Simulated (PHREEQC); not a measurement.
PHREEQC input (ion-association model, phreeqc.dat):

```
SOLUTION 1
  temp 25
  units mmol/kgw
  pH 7 charge
  S(6) 0.44
  Cu(2) 0.44
  Cl 0.16
  Na 0.16
END
```

Output (species under 1e-12 mol/kgw left out):

```
Initial solution 1.

-----------------------------Solution composition------------------------------

	Elements           Molality       Moles

	Cl                1.600e-04   1.600e-04
	Cu(2)             4.400e-04   4.400e-04
	Na                1.600e-04   1.600e-04
	S(6)              4.400e-04   4.400e-04

----------------------------Description of solution----------------------------

                                       pH  =   5.482      Charge balance
                                       pe  =   4.000
    Specific Conductance (µS/cm,  25°C)  = 125
                        Density (g/cm³)  =   0.99712
                               Volume (L)  =   1.00296
                        Activity of water  =   1.000
                 Ionic strength (mol/kgw)  =   1.820e-03
                       Mass of water (kg)  =   1.000e+00
                 Total alkalinity (eq/kg)  =   1.953e-12
                       Temperature (°C)  =  25.00
                  Electrical balance (eq)  =   2.404e-12
 Percent error, 100*(Cat-|An|)/(Cat+|An|)  =   0.00
                               Iterations  =   9
                                  Total H  = 1.110124e+02
                                  Total O  = 5.550798e+01

----------------------------Distribution of species----------------------------

                                               Log       Log       Log    mole V
   Species          Molality    Activity  Molality  Activity     Gamma  cm³/mol

   H+              3.446e-06   3.296e-06    -5.463    -5.482    -0.019      0.00
   OH-             3.221e-09   3.071e-09    -8.492    -8.513    -0.021     -4.10
   H2O             5.551e+01   1.000e+00     1.744    -0.000     0.000     18.07
Cl            1.600e-04
   Cl-             1.599e-04   1.524e-04    -3.796    -3.817    -0.021     18.08
   CuCl+           1.476e-07   1.408e-07    -6.831    -6.851    -0.021      0.64
   CuCl2           1.152e-11   1.152e-11   -10.939   -10.938     0.000     31.02
Cu(2)         4.400e-04
   Cu+2            4.128e-04   3.432e-04    -3.384    -3.465    -0.080    -26.57
   CuSO4           2.412e-05   2.413e-05    -4.618    -4.617     0.000     13.09
   CuOH+           1.092e-06   1.041e-06    -5.962    -5.982    -0.021     (0)
   Cu(OH)2         6.598e-07   6.600e-07    -6.181    -6.180     0.000     (0)
   Cu2(OH)2+2      5.734e-07   4.744e-07    -6.242    -6.324    -0.082     (0)
   CuCl+           1.476e-07   1.408e-07    -6.831    -6.851    -0.021      0.64
   CuCl2           1.152e-11   1.152e-11   -10.939   -10.938     0.000     31.02
Na            1.600e-04
   Na+             1.597e-04   1.524e-04    -3.797    -3.817    -0.020     -1.46
   NaSO4-          2.756e-07   2.631e-07    -6.560    -6.580    -0.020     13.83
S(6)          4.400e-04
   SO4-2           4.155e-04   3.445e-04    -3.381    -3.463    -0.081     14.55
   CuSO4           2.412e-05   2.413e-05    -4.618    -4.617     0.000     13.09
   NaSO4-          2.756e-07   2.631e-07    -6.560    -6.580    -0.020     13.83
   HSO4-           1.157e-07   1.104e-07    -6.937    -6.957    -0.021     40.29

------------------------------Saturation indices-------------------------------

  Phase               SI** log IAP   log K(298 K,   1 atm)

  H2(g)           -19.01    -22.11   -3.10  H2
  H2O(g)           -1.50     -0.00    1.50  H2O
  Halite           -9.20     -7.63    1.57  NaCl
  O2(g)           -45.26    -48.15   -2.89  O2

**For a gas, SI = log10(fugacity). Fugacity = pressure * phi / 1 atm.
  For ideal gases, phi = 1.
```

Precipitation was switched off in this run. Species that the database lacks are ignored. Rows of some solids may be left out of the saturation table. The pe isn't typed and stays at its default of 4, so the indices of metals, sulfur and redox gases mean little.
